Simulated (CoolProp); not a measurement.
A single-stage vapour-compression cycle with R1234yf: evaporating at 315.15 K (dew point), condensing at 353.15 K (bubble point), superheat 5 K, subcooling 2 K, compressor efficiency 0.7, no pressure losses. Each further row changes one setting.

The numbers come from the reference Helmholtz-energy equation of state, Lemmon 2022 in CoolProp.

```csv
case,cooling COP,pressure ratio,discharge temperature (K),refrigerating effect (kJ/kg),volumetric capacity (kJ/m³)
as stated,[?],2.35,361.7,77.8,4560
evaporating temperature 320.15 K,4.53,2.08,361.4,80.4,5390
condensing temperature 348.15 K,4.67,2.12,[?],[?],5090
subcooling 7 K,[?],2.35,361.7,87.4,5130
superheat 15 K,3.92,2.35,370.3,89.1,[?]
compressor efficiency 0.6,[?],2.35,[?],77.8,4560
```

Complete the blanks.


- as stated, cooling COP: 3.72
- condensing temperature 348.15 K, discharge temperature (K): 356.1
- condensing temperature 348.15 K, refrigerating effect (kJ/kg): 86.8
- subcooling 7 K, cooling COP: 4.18
- superheat 15 K, volumetric capacity (kJ/m³): 4890
- compressor efficiency 0.6, cooling COP: 3.19
- compressor efficiency 0.6, discharge temperature (K): 363.9
